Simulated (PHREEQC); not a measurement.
PHREEQC input (ion-association model, phreeqc.dat):

```
SOLUTION 1
  temp 80
  units mmol/kgw
  pH 7 charge
  S(6) 15
  Cu(2) 15
  B 0.51
END
```

Output (species under 1e-12 mol/kgw left out):

```
Initial solution 1.

-----------------------------Solution composition------------------------------

	Elements           Molality       Moles

	B                 5.100e-04   5.100e-04
	Cu(2)             1.500e-02   1.500e-02
	S(6)              1.500e-02   1.500e-02

----------------------------Description of solution----------------------------

                                       pH  =   4.306      Charge balance
                                       pe  =   4.000
    Specific Conductance (µS/cm,  80°C)  = 4915
                        Density (g/cm³)  =   0.97414
                               Volume (L)  =   1.02904
                        Activity of water  =   1.000
                 Ionic strength (mol/kgw)  =   3.786e-02
                       Mass of water (kg)  =   1.000e+00
                 Total alkalinity (eq/kg)  =   8.543e-13
                       Temperature (°C)  =  80.00
                  Electrical balance (eq)  =  -1.067e-11
 Percent error, 100*(Cat-|An|)/(Cat+|An|)  =  -0.00
                               Iterations  =   7
                                  Total H  = 1.110143e+02
                                  Total O  = 5.556791e+01

----------------------------Distribution of species----------------------------

                                               Log       Log       Log    mole V
   Species          Molality    Activity  Molality  Activity     Gamma  cm³/mol

   H+              5.808e-05   4.945e-05    -4.236    -4.306    -0.070      0.00
   OH-             6.415e-09   5.210e-09    -8.193    -8.283    -0.090     -4.36
   H2O             5.551e+01   9.996e-01     1.744    -0.000     0.000     18.54
B             5.100e-04
   H3BO3           5.100e-04   5.144e-04    -3.292    -3.289     0.004     41.75
   H2BO3-          1.705e-08   1.397e-08    -7.768    -7.855    -0.087     (0)
Cu(2)         1.500e-02
   Cu+2            9.375e-03   4.501e-03    -2.028    -2.347    -0.319    -27.63
   CuSO4           5.463e-03   5.510e-03    -2.263    -2.259     0.004     16.92
   Cu2(OH)2+2      8.076e-05   3.639e-05    -4.093    -4.439    -0.346     (0)
   CuOH+           1.114e-06   9.096e-07    -5.953    -6.041    -0.088     (0)
   Cu(OH)2         3.808e-08   3.841e-08    -7.419    -7.416     0.004     (0)
S(6)          1.500e-02
   SO4-2           9.433e-03   4.352e-03    -2.025    -2.361    -0.336     16.00
   CuSO4           5.463e-03   5.510e-03    -2.263    -2.259     0.004     16.92
   HSO4-           1.046e-04   8.574e-05    -3.980    -4.067    -0.087     41.52

------------------------------Saturation indices-------------------------------

  Phase               SI** log IAP   log K(353 K,   1 atm)

  H2(g)           -16.83    -19.96   -3.13  H2
  H2O(g)           -0.33     -0.00    0.33  H2O
  O2(g)           -34.37    -37.47   -3.11  O2

**For a gas, SI = log10(fugacity). Fugacity = pressure * phi / 1 atm.
  For ideal gases, phi = 1.
```

No solid was allowed to form. Species that the database lacks are ignored. Constants without temperature data keep their 25 °C values here. Rows of some solids may be left out of the saturation table. The pe isn't typed and stays at its default of 4, so the indices of metals, sulfur and redox gases mean little. Solids whose constants lack an enthalpy keep their 25 °C log K in the table.
